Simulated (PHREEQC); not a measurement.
Part of a PHREEQC output (Pitzer model, pitzer.dat) (species under 1e-09 mol/kgw left out):

```
Initial solution 1.

-----------------------------Solution composition------------------------------

	Elements           Molality       Moles

	B                 5.300e-01   5.300e-01
	S(6)              8.600e-01   8.600e-01

----------------------------Description of solution----------------------------

                                       pH  =  -0.050      Charge balance
                                       pe  =   4.000
    Specific Conductance (µS/cm,  20°C)  = 228443
                        Density (g/cm³)  =   1.06103
                               Volume (L)  =   1.05287
                        Activity of water  =   0.958
                 Ionic strength (mol/kgw)  =   1.290e+00
                       Mass of water (kg)  =   1.000e+00
                 Total alkalinity (eq/kg)  =  -1.720e+00
                       Temperature (°C)  =  20.00
                  Electrical balance (eq)  =   1.876e-13
 Percent error, 100*(Cat-|An|)/(Cat+|An|)  =   0.00
                               Iterations  =  22
                         Gamma iterations  =   5
                      Osmotic coefficient  =   0.95934
                         Density of water  =   0.99820
                                  Total H  = 1.143224e+02
                                  Total O  = 6.053622e+01

----------------------------Distribution of species----------------------------

                                                    MacInnes  MacInnes
                                MacInnes       Log       Log       Log    mole V
   Species          Molality    Activity  Molality  Activity     Gamma  cm³/mol

   H+              1.075e+00   1.121e+00     0.031     0.050     0.018      0.00
   H2O             5.551e+01   9.583e-01     1.744    -0.019     0.000     18.05
B             5.300e-01
   B(OH)3          5.300e-01   5.341e-01    -0.276    -0.272     0.003     38.83
   B3O3(OH)4-      1.696e-08   4.388e-09    -7.771    -8.358    -0.587     (0)
S(6)          8.600e-01
   HSO4-           6.451e-01   4.186e-01    -0.190    -0.378    -0.188     40.81
   SO4-2           2.149e-01   4.498e-03    -0.668    -2.347    -1.679     19.37

------------------------------Saturation indices-------------------------------

  Phase               SI** log IAP   log K(293 K,   1 atm)

  Boric_acid,s     -0.24     -0.27   -0.03  B(OH)3
  H2O(g)           -1.65     -0.02    1.63  H2O

**For a gas, SI = log10(fugacity). Fugacity = pressure * phi / 1 atm.
  For ideal gases, phi = 1.
```

Question: What share of the S does its main species hold, and what mean charge does dissolved S carry?

Answer: HSO4- holds 75 % of the S; over all its species the charge per S is -1.25.

This is a speciation only: nothing precipitates in the calculation. In brines, pH and single-ion activities rest on the MacInnes convention. Rows of some solids may be left out of the saturation table. The pe isn't typed and stays at its default of 4, so the indices of metals, sulfur and redox gases mean little.
